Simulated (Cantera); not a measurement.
Mixture: CH3OH : O2 : N2 = 1 : 1 : 3.76 (molar parts), at 80000 Pa, adiabatic and at constant pressure. Ignition delay is the time to a rise of 400 K.

Computed with Cantera and GRI-Mech 3.0 (53 species, 325 reactions). GRI-Mech 3.0 was tuned for natural gas; its chemistry of methanol as a main component is partial and can be far from experiment.

Problem. At T0 = 1350 K, what is the delay, and which 6 reactions control it most (d ln τ / d ln k, from doubling and halving each rate constant)?

Solution. The delay is 1.23 ms.
| reaction | d ln τ / d ln k | faster rate |
|---|---|---|
| 2 OH (+M) <=> H2O2 (+M) | -0.29 | shortens it |
| CH2O + HO2 <=> H2O2 + HCO | -0.25 | shortens it |
| CH3 + OH (+M) <=> CH3OH (+M) | -0.20 | shortens it |
| CH2(S) + H2O (+M) <=> CH3OH (+M) | -0.15 | shortens it |
| H + O2 <=> O + OH | -0.07 | shortens it |
| CH3OH + OH <=> CH3O + H2O | -0.07 | shortens it |
